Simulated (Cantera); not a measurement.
An adiabatic, constant-pressure homogeneous reactor starts with C₂H₄ : O₂ : N₂ = 1 : 1.36 : 5.13 (molar parts), equivalence ratio 2.2, at 1550 K and 46000 Pa. Integrator tolerance rtol = 1e-08.

Computed with Cantera and GRI-Mech 3.0 (53 species, 325 reactions). GRI-Mech 3.0 was tuned for natural gas; its chemistry of ethylene as a main component is partial and can be far from experiment.

**Question.** What does this change do: pressure from 46000 Pa to 470000 Pa?

**Answer.** 
```json
[
 {"quantity": "time of steepest temperature rise", "before": "52.9 µs", "after": "5.86 µs"},
 {"quantity": "temperature at 0.300 s", "before": "2667 K", "after": "2773 K"},
 {"quantity": "equilibrium temperature", "before": "2667 K", "after": "2773 K"},
 {"quantity": "x(C₂H₄) at 0.300 s", "before": "<1e-12 (gas-phase equilibrium <1e-12)", "after": "<1e-12 (gas-phase equilibrium <1e-12)"},
 {"quantity": "x(O₂) at 0.300 s", "before": "6.63e-5 (gas-phase equilibrium 6.63e-5)", "after": "1.55e-5 (gas-phase equilibrium 1.55e-5)"},
 {"quantity": "x(C₂H₆) at 0.300 s", "before": "<1e-12 (gas-phase equilibrium <1e-12)", "after": "<1e-12 (gas-phase equilibrium <1e-12)"},
 {"quantity": "x(CH₂) at 0.300 s", "before": "4.06e-12 (gas-phase equilibrium 4.24e-12)", "after": "6.53e-11 (gas-phase equilibrium 7.04e-11)"},
 {"quantity": "x(OH) at 0.300 s", "before": "0.00297 (gas-phase equilibrium 0.00297)", "after": "0.00156 (gas-phase equilibrium 0.00156)"},
 {"quantity": "x(HO₂) at 0.300 s", "before": "3.25e-8 (gas-phase equilibrium 3.25e-8)", "after": "2.53e-8 (gas-phase equilibrium 2.53e-8)"},
 {"quantity": "x(CH₂CO) at 0.300 s", "before": "<1e-12 (gas-phase equilibrium <1e-12)", "after": "1.73e-12 (gas-phase equilibrium 1.88e-12)"}
]
```

**Question.** What does this change do: 0.15 parts H2 added?

**Answer.** 
```csv
quantity,before,after
time of steepest temperature rise,52.9 µs,46.6 µs
temperature at 0.300 s,2667 K,2653 K
equilibrium temperature,2667 K,2653 K
x(C₂H₄) at 0.300 s,<1e-12 (gas-phase equilibrium <1e-12),<1e-12 (gas-phase equilibrium <1e-12)
x(O₂) at 0.300 s,6.63e-5 (gas-phase equilibrium 6.63e-5),5.01e-5 (gas-phase equilibrium 5.01e-5)
x(C₂H₆) at 0.300 s,<1e-12 (gas-phase equilibrium <1e-12),<1e-12 (gas-phase equilibrium <1e-12)
x(CH₂) at 0.300 s,4.06e-12 (gas-phase equilibrium 4.24e-12),4.45e-12 (gas-phase equilibrium 4.66e-12)
x(OH) at 0.300 s,0.00297 (gas-phase equilibrium 0.00297),0.00267 (gas-phase equilibrium 0.00267)
x(HO₂) at 0.300 s,3.25e-8 (gas-phase equilibrium 3.25e-8),2.56e-8 (gas-phase equilibrium 2.56e-8)
x(CH₂CO) at 0.300 s,<1e-12 (gas-phase equilibrium <1e-12),<1e-12 (gas-phase equilibrium <1e-12)
```

**Question.** What does this change do: constant volume in place of constant pressure?

**Answer.** 
```tsv
quantity	before	after
time of steepest temperature rise	52.9 µs	47.2 µs
temperature at 0.300 s	2667 K	2911 K
equilibrium temperature	2667 K	2911 K
x(C₂H₄) at 0.300 s	<1e-12 (gas-phase equilibrium <1e-12)	<1e-12 (gas-phase equilibrium <1e-12)
x(O₂) at 0.300 s	6.63e-5 (gas-phase equilibrium 6.63e-5)	0.000185 (gas-phase equilibrium 0.000185)
x(C₂H₆) at 0.300 s	<1e-12 (gas-phase equilibrium <1e-12)	<1e-12 (gas-phase equilibrium <1e-12)
x(CH₂) at 0.300 s	4.06e-12 (gas-phase equilibrium 4.24e-12)	2.37e-11 (gas-phase equilibrium 2.44e-11)
x(OH) at 0.300 s	0.00297 (gas-phase equilibrium 0.00297)	0.00555 (gas-phase equilibrium 0.00555)
x(HO₂) at 0.300 s	3.25e-8 (gas-phase equilibrium 3.25e-8)	1.41e-7 (gas-phase equilibrium 1.41e-7)
x(CH₂CO) at 0.300 s	<1e-12 (gas-phase equilibrium <1e-12)	<1e-12 (gas-phase equilibrium <1e-12)
```
Above 3000 K some thermodynamic fits are extrapolated.
